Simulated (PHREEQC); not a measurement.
## Acid rinse or clean (model solution)

Consider water at 25 °C with 0.24 mol H2SO4, 0.099 mol CaCl2 and 0.0007 mol CuCl2 per kg of water. Closed to the air; pH follows from the charge balance.

The numbers come from PHREEQC with the ion-association model, wateq4f.dat.

Question: Give the saturation index SI = log(IAP/K) of Gypsum (CaSO4:2H2O), Chalcanthite (CuSO4:5H2O), before anything precipitates. Which could form?

Answer: Gypsum +0.48; Chalcanthite -3.55. Supersaturated: Gypsum. (pH 0.67.)

A positive SI says that a solid can form, not how fast.
